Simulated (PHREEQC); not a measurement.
PHREEQC input (ion-association model, phreeqc.dat):

```
SOLUTION 1
  temp 25
  units mmol/kgw
  pH 7 charge
  S(6) 3.9
  Fe(2) 3.9
  Br 18
  N(-3) 18
END
```

Output (species under 1e-10 mol/kgw left out):

```
Initial solution 1.

-----------------------------Solution composition------------------------------

	Elements           Molality       Moles

	Br                1.800e-02   1.800e-02
	Fe(2)             3.900e-03   3.900e-03
	N(-3)             1.800e-02   1.800e-02
	S(6)              3.900e-03   3.900e-03

----------------------------Description of solution----------------------------

                                       pH  =   5.584      Charge balance
                                       pe  =   4.000
    Specific Conductance (µS/cm,  25°C)  = 3061
                        Density (g/cm³)  =   0.99864
                               Volume (L)  =   1.00372
                        Activity of water  =   0.999
                 Ionic strength (mol/kgw)  =   3.082e-02
                       Mass of water (kg)  =   1.000e+00
                 Total alkalinity (eq/kg)  =   2.787e-16
                       Temperature (°C)  =  25.00
                  Electrical balance (eq)  =   4.091e-15
 Percent error, 100*(Cat-|An|)/(Cat+|An|)  =   0.00
                               Iterations  =   6
                                  Total H  = 1.110844e+02
                                  Total O  = 5.552182e+01

----------------------------Distribution of species----------------------------

                                               Log       Log       Log    mole V
   Species          Molality    Activity  Molality  Activity     Gamma  cm³/mol

   H+              2.982e-06   2.604e-06    -5.525    -5.584    -0.059      0.00
   OH-             4.612e-09   3.885e-09    -8.336    -8.411    -0.075     -3.94
   H2O             5.551e+01   9.993e-01     1.744    -0.000     0.000     18.07
Br            1.800e-02
   Br-             1.800e-02   1.510e-02    -1.745    -1.821    -0.076     24.69
Fe(2)         3.900e-03
   Fe+2            3.384e-03   1.834e-03    -2.471    -2.737    -0.266    -21.74
   FeSO4           5.155e-04   5.191e-04    -3.288    -3.285     0.003     18.97
   FeOH+           2.612e-07   2.226e-07    -6.583    -6.653    -0.070     (0)
   FeHSO4+         1.047e-08   8.884e-09    -7.980    -8.051    -0.071     (0)
N(-3)         1.800e-02
   NH4+            1.764e-02   1.473e-02    -1.753    -1.832    -0.078     18.08
   NH4SO4-         3.561e-04   3.021e-04    -3.448    -3.520    -0.071     37.82
   NH3             3.202e-06   3.225e-06    -5.495    -5.492     0.003     24.42
S(6)          3.900e-03
   SO4-2           3.028e-03   1.592e-03    -2.519    -2.798    -0.279     15.06
   FeSO4           5.155e-04   5.191e-04    -3.288    -3.285     0.003     18.97
   NH4SO4-         3.561e-04   3.021e-04    -3.448    -3.520    -0.071     37.82
   HSO4-           4.750e-07   4.029e-07    -6.323    -6.395    -0.071     40.41
   FeHSO4+         1.047e-08   8.884e-09    -7.980    -8.051    -0.071     (0)

------------------------------Saturation indices-------------------------------

  Phase               SI** log IAP   log K(298 K,   1 atm)

  H2(g)           -19.22    -22.32   -3.10  H2
  H2O(g)           -1.50     -0.00    1.50  H2O
  Melanterite      -3.33     -5.54   -2.21  FeSO4:7H2O
  NH3(g)           -7.29     -5.49    1.80  NH3
  O2(g)           -44.85    -47.74   -2.89  O2

**For a gas, SI = log10(fugacity). Fugacity = pressure * phi / 1 atm.
  For ideal gases, phi = 1.
```

This is a speciation only: nothing precipitates in the calculation. Rows of some solids may be left out of the saturation table. The pe isn't typed and stays at its default of 4, so the indices of metals, sulfur and redox gases mean little.
